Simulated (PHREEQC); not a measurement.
PHREEQC input (ion-association model, wateq4f.dat):

```
SOLUTION_SPECIES
  PO4-3 + 3H+ = H3PO4  # constants of phreeqc.dat
    -log_k 21.721
    -delta_h -10.1 kJ
SOLUTION 1
  temp 85
  units mol/kgw
  pH 7 charge
  F 0.5368
  N(-3) 0.2656
  Si 0.0028
  P 0.00038
  C(4) 1 CO2(g) -3.4
END
```

Output:

```
Initial solution 1.

-----------------------------Solution composition------------------------------

	Elements           Molality       Moles

	C(4)              4.491e-06   4.491e-06  Equilibrium with CO2(g)
	F                 5.368e-01   5.368e-01
	N(-3)             2.656e-01   2.656e-01
	P                 3.800e-04   3.800e-04
	Si                2.800e-03   2.800e-03

----------------------------Description of solution----------------------------

                                       pH  =   3.513      Charge balance
                                       pe  =   4.000
                        Activity of water  =   0.988
                 Ionic strength (mol/kgw)  =   2.688e-01
                       Mass of water (kg)  =   1.000e+00
                 Total alkalinity (eq/kg)  =  -2.716e-01
                       Total CO2 (mol/kg)  =   4.491e-06
                       Temperature (°C)  =  85.00
                  Electrical balance (eq)  =  -6.505e-17
 Percent error, 100*(Cat-|An|)/(Cat+|An|)  =  -0.00
                               Iterations  =  20
                                  Total H  = 1.123360e+02
                                  Total O  = 5.550775e+01

----------------------------Distribution of species----------------------------

                                               Log       Log       Log    mole V
   Species          Molality    Activity  Molality  Activity     Gamma  cm³/mol

   H+              4.012e-04   3.071e-04    -3.397    -3.513    -0.116      0.00
   OH-             1.493e-09   9.742e-10    -8.826    -9.011    -0.186     (0)
   H2O             5.551e+01   9.884e-01     1.744    -0.005     0.000     18.60
C(4)          4.491e-06
   CO2             4.482e-06   4.768e-06    -5.349    -5.322     0.027     (0)
   HCO3-           9.610e-09   6.746e-09    -8.017    -8.171    -0.154     (0)
   CO3-2           6.725e-15   1.632e-15   -14.172   -14.787    -0.615     (0)
F             5.368e-01
   F-              1.571e-01   1.025e-01    -0.804    -0.989    -0.186     (0)
   HF              1.461e-01   1.554e-01    -0.835    -0.808     0.027     (0)
   HF2-            1.030e-01   6.717e-02    -0.987    -1.173    -0.186     (0)
   H2F2            5.456e-03   5.804e-03    -2.263    -2.236     0.027     (0)
   SiF6-2          2.800e-03   6.446e-04    -2.553    -3.191    -0.638     (0)
H(0)          7.634e-19
   H2              3.817e-19   4.061e-19   -18.418   -18.391     0.027     (0)
N(-3)         2.656e-01
   NH4+            2.656e-01   1.877e-01    -0.576    -0.727    -0.151     (0)
   NH3             1.153e-05   1.153e-05    -4.938    -4.938     0.000     (0)
O(0)          6.115e-40
   O2              3.058e-40   3.253e-40   -39.515   -39.488     0.027     (0)
P             3.800e-04
   H2PO4-          3.602e-04   2.528e-04    -3.443    -3.597    -0.154     (0)
   H3PO4           1.949e-05   2.074e-05    -4.710    -4.683     0.027     (0)
   HPO4-2          2.938e-07   6.763e-08    -6.532    -7.170    -0.638     (0)
   PO4-3           7.337e-15   2.693e-16   -14.134   -15.570    -1.435     (0)
Si            2.800e-03
   SiF6-2          2.800e-03   6.446e-04    -2.553    -3.191    -0.638     (0)
   H4SiO4          3.683e-12   3.918e-12   -11.434   -11.407     0.027     (0)
   H3SiO4-         1.217e-17   8.117e-18   -16.915   -17.091    -0.176     (0)
   H2SiO4-2        1.152e-25   2.796e-26   -24.939   -25.553    -0.615     (0)

------------------------------Saturation indices-------------------------------

  Phase               SI** log IAP   log K(358 K,   1 atm)

  Chalcedony       -8.43    -11.40   -2.97  SiO2
  CO2(g)           -3.40     -5.32   -1.92  CO2
  Cristobalite     -8.49    -11.40   -2.91  SiO2
  H2(g)           -15.03    -18.39   -3.37  H2
  H2O(g)           -0.22     -0.01    0.22  H2O
  NH3(g)           -5.70     -4.94    0.77  NH3
  O2(g)           -36.38    -39.49   -3.11  O2
  Quartz           -8.15    -11.40   -3.24  SiO2
  Silicagel        -8.92    -11.40   -2.47  SiO2
  SiO2(a)          -9.10    -11.40   -2.30  SiO2

**For a gas, SI = log10(fugacity). Fugacity = pressure * phi / 1 atm.
  For ideal gases, phi = 1.
```

Precipitation was switched off in this run. Species that the database lacks are ignored. H3PO4, which wateq4f.dat lacks, is added to it with the constant of phreeqc.dat. Away from 25 °C the constants follow the database's enthalpies or fits; those with neither stay at their 25 °C values. SiF6-2 is the database's only silicon fluoride. Rows of some solids may be left out of the saturation table. The pe isn't typed and stays at its default of 4, so the indices of metals, sulfur and redox gases mean little. Solids whose constants lack an enthalpy keep their 25 °C log K in the table.
